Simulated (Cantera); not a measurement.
A closed system holds: 1 mol HMDSO, 3.5 mol NO.

These are equilibrium values from Cantera (NASA tables, ideal gas, pure condensed phases), not measurements of a reactor. Candidate condensed phases: C, C6H6, C7H8, C8H18, H2O, Si, SiC, SiO2, Si2N2O, Si3N4; 151 gas species. The feed counts by its element totals alone. Mutual solubility and eutectic melting of coexisting phases are not modelled. Rates play no part.

Stable condensed phases, one row left out:

```
T in K \ P in Pa
              5     17     59    210    710   2400   8400  29000 100000
   1098       A      A      B      B      C      C      C      C      C
   1048       A      B      B      C      C      C      C      C      C
   1023       B      B      B      C      C      C      C      C      C
    998       B      B      C      C      C      C      C      C      C
    973       B      C      C      C      C      C      C      C      C
    948       B      C      C      C      C      C      C      C      C
    923       C      C      C      C      C      C      C      C      C
    898       C      C      C      C      C      C      C      C      C
    873       C      C      C      C      C      C      C      C      C
    848       C      C      C      C      C      C      C      C      C
```

A: C + Si2N2O; B: C + SiO2 + Si2N2O; C: C + SiO2.

### Question
Give the row for 1073 K.

### Answer
5: C + Si2N2O; 17: C + SiO2 + Si2N2O; 59: C + SiO2 + Si2N2O; 210: C + SiO2 + Si2N2O; 710: C + SiO2; 2400: C + SiO2; 8400: C + SiO2; 29000: C + SiO2; 100000: C + SiO2.
